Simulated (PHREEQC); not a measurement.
0.064 g of hydrous ferric oxide (600 m²/g; 0.2 weak and 0.005 strong sites per Fe, Dzombak-Morel constants, diffuse double layer) in 1 kg of water with 0.001 mol/kgw of an inert sodium salt, at 25 °C; the pH is set by adding NaOH or the inert anion's acid. O2 is buffered at 0.21 atm. The system is closed to CO2. Nothing may precipitate in this run.

Base run: PHREEQC, ion-association model, wateq4f.dat. Each further column changes one thing. The table gives surface charge σ (C/m²).

```
pH      base  background salt from 0.001 to 0.0001 mol/kgw  oxide from 0.064 to 0.32 g/kgw  4.6e-05 mol/kgw NaAsO2 added
----  ------  --------------------------------------------  ------------------------------  ----------------------------
4      0.118                                         0.067                           0.121                    (withheld)
5      0.050                                         0.020                      (withheld)                         0.047
5.5    0.031                                         0.011                           0.032                         0.030
6.5    0.011                                         0.004                           0.011                         0.011
7      0.006                                         0.002                           0.006                         0.006
8      0.000                                         0.000                           0.000                         0.000
9     -0.004                                        -0.001                          -0.004                        -0.004
9.5   -0.008                                        -0.003                          -0.009                        -0.008
10.5  -0.028                                        -0.017                          -0.029                        -0.028
11    -0.054                                        -0.043                          -0.055                        -0.054
12    -0.200                                    (withheld)                          -0.201                        -0.200
```

**Question.** Complete the blanks.

**Answer.** 
- 4, 4.6e-05 mol/kgw NaAsO2 added: 0.104
- 5, oxide from 0.064 to 0.32 g/kgw: 0.051
- 12, background salt from 0.001 to 0.0001 mol/kgw: -0.196
